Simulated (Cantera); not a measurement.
A perfectly stirred reactor is fed with C2H4 : O2 : N2 = 0.025 : 0.035 : 1 (molar parts), at 0.987 atm; it is held at 1175 K, and followed from long to short residence time.

Model: GRI-Mech 3.0 (53 species, 325 reactions), integrated in Cantera. GRI-Mech 3.0 was tuned for natural gas; its chemistry of ethylene as a main component is partial and can be far from experiment. The temperature is held fixed by assumption; the heat of reaction is taken as removed at once.

x: mole fraction; the columns are a selection and need not sum to one.

```
τ (s)       x C2H4        x O2      x C2H6      x CH2O       x HO2
------  ----------  ----------  ----------  ----------  ----------
0.33       0.00250     0.00235    0.000112     4.04e-5     1.51e-6
0.18    (withheld)  (withheld)  (withheld)  (withheld)  (withheld)
0.095      0.00376     0.00410    0.000175     8.74e-5     4.05e-6
0.051      0.00458     0.00529    0.000208    0.000126     6.51e-6
0.028      0.00548     0.00662    0.000237    0.000175     1.01e-5
0.015      0.00654     0.00819    0.000260    0.000238     1.54e-5
0.0081     0.00768     0.00993    0.000271    0.000312     2.30e-5
0.0044     0.00890      0.0118    0.000269    0.000393     3.33e-5
0.0024  (withheld)  (withheld)    0.000255  (withheld)  (withheld)
```

Fill in the missing entries.


- 0.18, x C2H4: 0.00305
- 0.18, x O2: 0.00310
- 0.18, x C2H6: 0.000141
- 0.18, x CH2O: 5.90e-5
- 0.18, x HO2: 2.45e-6
- 0.0024, x C2H4: 0.0102
- 0.0024, x O2: 0.0139
- 0.0024, x CH2O: 0.000478
- 0.0024, x HO2: 4.72e-5
